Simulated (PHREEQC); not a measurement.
PHREEQC input (ion-association model, wateq4f.dat):

```
SOLUTION 1
  temp 25
  units mg/L
  pH 1.9
  pe 10.9
  Na 28.3
  K 76.3
  Ca 214
  Mg 0.896
  Cl 70.5
  S(6) 1790 as SO4
  Cu(2) 4.02
END
```

Output (species under 1e-12 mol/kgw left out):

```
Initial solution 1.

-----------------------------Solution composition------------------------------

	Elements           Molality       Moles

	Ca                5.351e-03   5.351e-03
	Cl                1.993e-03   1.993e-03
	Cu(2)             6.340e-05   6.340e-05
	K                 1.956e-03   1.956e-03
	Mg                3.694e-05   3.694e-05
	Na                1.234e-03   1.234e-03
	S(6)              1.867e-02   1.867e-02

----------------------------Description of solution----------------------------

                                       pH  =   1.900
                                       pe  =  10.900
                        Activity of water  =   0.999
                 Ionic strength (mol/kgw)  =   4.012e-02
                       Mass of water (kg)  =   1.000e+00
                 Total alkalinity (eq/kg)  =  -2.175e-02
                       Temperature (°C)  =  25.00
                  Electrical balance (eq)  =  -3.501e-03
 Percent error, 100*(Cat-|An|)/(Cat+|An|)  =  -6.53
                               Iterations  =   5
                                  Total H  = 1.110342e+02
                                  Total O  = 5.558091e+01

----------------------------Distribution of species----------------------------

                                               Log       Log       Log    mole V
   Species          Molality    Activity  Molality  Activity     Gamma  cm³/mol

   H+              1.459e-02   1.259e-02    -1.836    -1.900    -0.064      0.00
   H2O             5.551e+01   9.993e-01     1.744    -0.000     0.000     18.07
Ca            5.351e-03
   Ca+2            3.534e-03   1.768e-03    -2.452    -2.753    -0.301     (0)
   CaSO4           1.668e-03   1.684e-03    -2.778    -2.774     0.004     (0)
   CaHSO4+         1.489e-04   1.242e-04    -3.827    -3.906    -0.079     (0)
Cl            1.993e-03
   Cl-             1.993e-03   1.648e-03    -2.701    -2.783    -0.082     (0)
   CuCl+           1.155e-07   9.586e-08    -6.938    -7.018    -0.081     (0)
   CuCl2           8.407e-11   8.485e-11   -10.075   -10.071     0.004     (0)
Cu(2)         6.340e-05
   Cu+2            4.242e-05   2.161e-05    -4.372    -4.665    -0.293     (0)
   CuSO4           2.087e-05   2.106e-05    -4.681    -4.677     0.004     (0)
   CuCl+           1.155e-07   9.586e-08    -6.938    -7.018    -0.081     (0)
   CuCl2           8.407e-11   8.485e-11   -10.075   -10.071     0.004     (0)
   CuOH+           2.066e-11   1.715e-11   -10.685   -10.766    -0.081     (0)
K             1.956e-03
   K+              1.893e-03   1.566e-03    -2.723    -2.805    -0.082     (0)
   KSO4-           6.248e-05   5.252e-05    -4.204    -4.280    -0.075     (0)
Mg            3.694e-05
   Mg+2            2.359e-05   1.204e-05    -4.627    -4.919    -0.292     (0)
   MgSO4           1.335e-05   1.347e-05    -4.875    -4.871     0.004     (0)
Na            1.234e-03
   Na+             1.205e-03   1.007e-03    -2.919    -2.997    -0.078     (0)
   NaSO4-          2.867e-05   2.410e-05    -4.543    -4.618    -0.075     (0)
S(6)          1.867e-02
   SO4-2           9.726e-03   4.774e-03    -2.012    -2.321    -0.309     (0)
   HSO4-           7.006e-03   5.843e-03    -2.155    -2.233    -0.079     (0)
   CaSO4           1.668e-03   1.684e-03    -2.778    -2.774     0.004     (0)
   CaHSO4+         1.489e-04   1.242e-04    -3.827    -3.906    -0.079     (0)
   KSO4-           6.248e-05   5.252e-05    -4.204    -4.280    -0.075     (0)
   NaSO4-          2.867e-05   2.410e-05    -4.543    -4.618    -0.075     (0)
   CuSO4           2.087e-05   2.106e-05    -4.681    -4.677     0.004     (0)
   MgSO4           1.335e-05   1.347e-05    -4.875    -4.871     0.004     (0)

------------------------------Saturation indices-------------------------------

  Phase               SI** log IAP   log K(298 K,   1 atm)

  Antlerite       -17.01     -8.72    8.29  Cu3(OH)4SO4
  Atacamite       -13.75     -6.41    7.34  Cu2(OH)3Cl
  Brochantite     -24.92     -9.58   15.34  Cu4(OH)6SO4
  Brucite         -17.96     -1.12   16.84  Mg(OH)2
  Chalcanthite     -4.35     -6.99   -2.64  CuSO4:5H2O
  Cu(OH)2          -9.51     -0.87    8.64  Cu(OH)2
  CuOCuSO4        -19.38     -7.85   11.53  CuO:CuSO4
  CuSO4           -10.00     -6.99    3.01  CuSO4
  Epsomite         -5.10     -7.24   -2.14  MgSO4:7H2O
  Gypsum           -0.49     -5.07   -4.58  CaSO4:2H2O
  H2(g)           -25.60    -28.75   -3.15  H2
  H2O(g)           -1.51     -0.00    1.51  H2O
  Halite           -7.36     -5.78    1.58  NaCl
  Langite         -26.37     -9.58   16.79  Cu4(OH)6SO4:H2O
  Melanothallite  -13.96    -10.23    3.73  CuCl2
  Mirabilite       -7.20     -8.32   -1.11  Na2SO4:10H2O
  O2(g)           -31.99    -34.88   -2.89  O2
  Portlandite     -21.75      1.05   22.80  Ca(OH)2
  Tenorite         -8.49     -0.87    7.62  CuO
  Thenardite       -8.14     -8.31   -0.18  Na2SO4

**For a gas, SI = log10(fugacity). Fugacity = pressure * phi / 1 atm.
  For ideal gases, phi = 1.
```

No solid was allowed to form. Rows of some solids may be left out of the saturation table.
